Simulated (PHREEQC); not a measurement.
Part of a PHREEQC output (ion-association model, phreeqc.dat) (species under 1e-09 mol/kgw left out):

```
Initial solution 1.

-----------------------------Solution composition------------------------------

	Elements           Molality       Moles

	C(4)              3.366e-02   3.366e-02  Equilibrium with CO2(g)
	F                 6.120e-02   6.120e-02
	Na                4.400e-02   4.400e-02
	Si                2.600e-03   2.600e-03

----------------------------Description of solution----------------------------

                                       pH  =   3.882      Charge balance
                                       pe  =   4.000
    Specific Conductance (µS/cm,  25°C)  = 3736
                        Density (g/cm³)  =   0.99950
                               Volume (L)  =   1.00424
                        Activity of water  =   0.998
                 Ionic strength (mol/kgw)  =   4.613e-02
                       Mass of water (kg)  =   1.000e+00
                 Total alkalinity (eq/kg)  =  -1.720e-02
                       Total CO2 (mol/kg)  =   3.366e-02
                       Temperature (°C)  =  25.00
                  Electrical balance (eq)  =  -1.528e-12
 Percent error, 100*(Cat-|An|)/(Cat+|An|)  =  -0.00
                               Iterations  =  11
                                  Total H  = 1.110195e+02
                                  Total O  = 5.557368e+01

----------------------------Distribution of species----------------------------

                                               Log       Log       Log    mole V
   Species          Molality    Activity  Molality  Activity     Gamma  cm³/mol

   H+              1.530e-04   1.312e-04    -3.815    -3.882    -0.067      0.00
   H2O             5.551e+01   9.979e-01     1.744    -0.001     0.000     18.07
C(4)          3.366e-02
   CO2             3.348e-02   3.384e-02    -1.475    -1.471     0.005     34.43
   HCO3-           1.374e-04   1.145e-04    -3.862    -3.941    -0.079     24.96
   (CO2)2          2.080e-05   2.102e-05    -4.682    -4.677     0.005     68.87
   NaHCO3          2.292e-06   2.316e-06    -5.640    -5.635     0.005      1.80
F             6.120e-02
   F-              3.734e-02   3.050e-02    -1.428    -1.516    -0.088     -1.14
   HF              5.936e-03   6.000e-03    -2.226    -2.222     0.005     12.50
   SiF6-2          2.600e-03   1.233e-03    -2.585    -2.909    -0.324     43.26
   HF2-            8.503e-04   7.022e-04    -3.070    -3.154    -0.083     22.23
   NaF             6.247e-04   6.313e-04    -3.204    -3.200     0.005      7.26
Na            4.400e-02
   Na+             4.337e-02   3.597e-02    -1.363    -1.444    -0.081     -1.22
   NaF             6.247e-04   6.313e-04    -3.204    -3.200     0.005      7.26
   NaHCO3          2.292e-06   2.316e-06    -5.640    -5.635     0.005      1.80
Si            2.600e-03
   SiF6-2          2.600e-03   1.233e-03    -2.585    -2.909    -0.324     43.26
   H4SiO4          3.355e-09   3.391e-09    -8.474    -8.470     0.005     52.08

------------------------------Saturation indices-------------------------------

  Phase               SI** log IAP   log K(298 K,   1 atm)

  Chalcedony       -4.92     -8.47   -3.55  SiO2
  CO2(g)           -0.00     -1.47   -1.47  CO2	 Pressure   1.0 atm, phi 0.994
  H2(g)           -15.81    -18.91   -3.10  H2
  H2O(g)           -1.50     -0.00    1.50  H2O
  O2(g)           -51.66    -54.55   -2.89  O2
  Quartz           -4.49     -8.47   -3.98  SiO2
  SiO2(a)          -5.76     -8.47   -2.71  SiO2

**For a gas, SI = log10(fugacity). Fugacity = pressure * phi / 1 atm.
  For ideal gases, phi = 1.
```

Question: What share of the Na does its main species hold, and what mean charge does dissolved Na carry?

Answer: Na+ holds 99 % of the Na; over all its species the charge per Na is 0.99.

Precipitation was switched off in this run. SiF6-2 is the database's only silicon fluoride. Rows of some solids may be left out of the saturation table. The pe isn't typed and stays at its default of 4, so the indices of metals, sulfur and redox gases mean little. The printed conductance leaves out ions that have no diffusion coefficient in the database.
